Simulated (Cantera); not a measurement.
Feed: 1 mol acetone, 14 mol H2, 4.5 mol N2, at 0.0960 bar.

Method: chemical equilibrium by Gibbs-energy minimisation in Cantera with the NASA 1993 tables (ideal gas, pure condensed phases). Candidate condensed phases: C, C6H6, C7H8, C8H18, H2O; 136 gas species. The feed counts by its element totals alone. The numbers say what is thermodynamically allowed, not how fast it happens. All values below are at 1723 K.

Base state: H2 0.754, N2 0.199, CO 0.0444, HCN 0.00161, H 0.000511, C2H2 (acetylene) 6.83e-5, CH4 5.49e-5, HNC 5.09e-5 (mole fractions); condensed: C(graphite).

Task: What changes in the equilibrium state with this change: N2 from 4.5 to 1.2 mol?

Result: 
```
species            before     after
----------------  -------  --------
H2                  0.754     0.884
N2                  0.199    0.0620
CO                 0.0444    0.0521
HCN               0.00161  0.000971
HNC               5.09e-5   3.08e-5
CH4               5.49e-5   7.55e-5
C2H2 (acetylene)  6.83e-5   8.00e-5
C(graphite), mol     1.96      1.98
```
